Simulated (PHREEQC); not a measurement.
Arsenic or selenium liquor (model solution)

Consider water at 25 °C with 0.005 mol/kgw H3AsO3, 5.8e-05 mol/kgw H2SO4 and 0.01 mol/kgw NaCl. Closed to the air; pH follows from the charge balance.

All values are PHREEQC results (ion-association model, wateq4f.dat), not measurements.

Precipitation was switched off in this run.

Q: What pH does the model give?

A: pH 3.98.

Q: In which forms is S present?

A: SO4-2 96 %, NaSO4- 3.2 %, HSO4- 0.7 % of the S.

Species that the database lacks are ignored.
